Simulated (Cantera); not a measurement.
## Equilibrium for sublimation and decomposition of ceramics: SiC + Si + H2

Charge: 1 mol SiC, a varied amount of Si, 9.4 mol H2, at 13300 Pa.

Cantera equilibrium calculation (NASA polynomials, part measured and part estimated; ideal gas, pure solids and liquids). Candidate condensed phases: C, C6H6, C7H8, C8H18, Si, SiC; 87 gas species. Mutual solubility and eutectic melting of coexisting phases are not modelled. The numbers say what is thermodynamically allowed, not how fast it happens.

Q: Map the stable condensed phases over T = 1423, 1573, 1723, 1873, 2023, 2173, 2323, 2473, 2623, 2773 K and n(Si) in mol = 0.023, 0.062, 0.1, 0.14, 0.18, 0.22, 0.26.

A: 
```
T in K \ n(Si) in mol
         0.023 0.062   0.1  0.14  0.18  0.22  0.26
   2773      A     A     A     A     A     A     A
   2623      B     B     B     B     B     B     B
   2473      B     B     B     B     B     B     B
   2323      B     B     B     C     C     C     C
   2173      B     C     C     C     C     C     C
   2023      C     C     C     C     C     C     C
   1873      C     C     C     C     C     C     C
   1723      C     C     C     C     C     C     C
   1573      C     C     C     C     C     C     C
   1423      C     C     C     C     C     C     C
```
A: gas only; B: SiC; C: Si + SiC.
